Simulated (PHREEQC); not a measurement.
PHREEQC input (ion-association model, phreeqc.dat):

```
SOLUTION 1
  temp 20
  units mol/kgw
  pH 7 charge
  Cl 0.1124
  Cu(2) 0.056
  B 0.021
  F 0.084
  Na 0.0004
END
```

Output (species under 1e-12 mol/kgw left out):

```
Initial solution 1.

-----------------------------Solution composition------------------------------

	Elements           Molality       Moles

	B                 2.100e-02   2.100e-02
	Cl                1.124e-01   1.124e-01
	Cu(2)             5.600e-02   5.600e-02
	F                 8.400e-02   8.400e-02
	Na                4.000e-04   4.000e-04

----------------------------Description of solution----------------------------

                                       pH  =   1.793      Charge balance
                                       pe  =   4.000
    Specific Conductance (µS/cm,  20°C)  = 14061
                        Density (g/cm³)  =   1.00689
                               Volume (L)  =   1.00259
                        Activity of water  =   0.996
                 Ionic strength (mol/kgw)  =   1.799e-01
                       Mass of water (kg)  =   1.000e+00
                 Total alkalinity (eq/kg)  =  -8.400e-02
                       Temperature (°C)  =  20.00
                  Electrical balance (eq)  =   2.756e-12
 Percent error, 100*(Cat-|An|)/(Cat+|An|)  =   0.00
                               Iterations  =  12
                                  Total H  = 1.110450e+02
                                  Total O  = 5.551200e+01

----------------------------Distribution of species----------------------------

                                               Log       Log       Log    mole V
   Species          Molality    Activity  Molality  Activity     Gamma  cm³/mol

   H+              2.004e-02   1.609e-02    -1.698    -1.793    -0.095      0.00
   H2O             5.551e+01   9.964e-01     1.744    -0.002     0.000     18.05
B             2.100e-02
   BF4-            1.844e-02   1.388e-02    -1.734    -1.858    -0.123     (0)
   H3BO3           1.542e-03   1.607e-03    -2.812    -2.794     0.018     38.83
   BF3OH-          8.759e-04   6.594e-04    -3.058    -3.181    -0.123     (0)
   BF2(OH)2-       1.418e-04   1.067e-04    -3.848    -3.972    -0.123     (0)
   BF(OH)3-        2.561e-07   1.928e-07    -6.592    -6.715    -0.123     (0)
   H2BO3-          6.956e-11   5.236e-11   -10.158   -10.281    -0.123     (0)
Cl            1.124e-01
   Cl-             1.082e-01   7.847e-02    -0.966    -1.105    -0.140     18.26
   CuCl+           3.987e-03   2.903e-03    -2.399    -2.537    -0.138      2.47
   CuCl2           1.111e-04   1.158e-04    -3.954    -3.936     0.018     24.79
   CuCl3-          4.046e-08   2.945e-08    -7.393    -7.531    -0.138     (0)
   CuCl4-2         3.303e-11   1.030e-11   -10.481   -10.987    -0.506     (0)
Cu(2)         5.600e-02
   Cu+2            5.177e-02   1.763e-02    -1.286    -1.754    -0.468    -25.78
   CuCl+           3.987e-03   2.903e-03    -2.399    -2.537    -0.138      2.47
   CuF+            1.293e-04   9.732e-05    -3.888    -4.012    -0.123     (0)
   CuCl2           1.111e-04   1.158e-04    -3.954    -3.936     0.018     24.79
   CuCl3-          4.046e-08   2.945e-08    -7.393    -7.531    -0.138     (0)
   CuOH+           1.499e-08   1.092e-08    -7.824    -7.962    -0.138     (0)
   Cu2(OH)2+2      9.798e-11   3.147e-11   -10.009   -10.502    -0.493     (0)
   CuCl4-2         3.303e-11   1.030e-11   -10.481   -10.987    -0.506     (0)
   Cu(OH)2         1.355e-12   1.412e-12   -11.868   -11.850     0.018     (0)
F             8.400e-02
   BF4-            1.844e-02   1.388e-02    -1.734    -1.858    -0.123     (0)
   HF              6.732e-03   7.017e-03    -2.172    -2.154     0.018     12.26
   BF3OH-          8.759e-04   6.594e-04    -3.058    -3.181    -0.123     (0)
   F-              4.431e-04   3.178e-04    -3.354    -3.498    -0.144     -1.03
   BF2(OH)2-       1.418e-04   1.067e-04    -3.848    -3.972    -0.123     (0)
   CuF+            1.293e-04   9.732e-05    -3.888    -4.012    -0.123     (0)
   HF2-            1.090e-05   8.206e-06    -4.963    -5.086    -0.123     22.16
   BF(OH)3-        2.561e-07   1.928e-07    -6.592    -6.715    -0.123     (0)
   NaF             5.298e-08   5.522e-08    -7.276    -7.258     0.018      7.06
Na            4.000e-04
   Na+             3.999e-04   3.019e-04    -3.398    -3.520    -0.122     -1.23
   NaF             5.298e-08   5.522e-08    -7.276    -7.258     0.018      7.06

------------------------------Saturation indices-------------------------------

  Phase               SI** log IAP   log K(293 K,   1 atm)

  H2(g)           -11.63    -14.71   -3.09  H2
  H2O(g)           -1.64     -0.00    1.63  H2O
  Halite           -6.19     -4.63    1.57  NaCl
  O2(g)           -61.74    -64.59   -2.85  O2

**For a gas, SI = log10(fugacity). Fugacity = pressure * phi / 1 atm.
  For ideal gases, phi = 1.
```

This is a speciation only: nothing precipitates in the calculation. Species that the database lacks are ignored. Real BF4- forms and hydrolyses slowly; the run takes it at equilibrium. Rows of some solids may be left out of the saturation table. The pe isn't typed and stays at its default of 4, so the indices of metals, sulfur and redox gases mean little. The printed conductance leaves out ions that have no diffusion coefficient in the database.
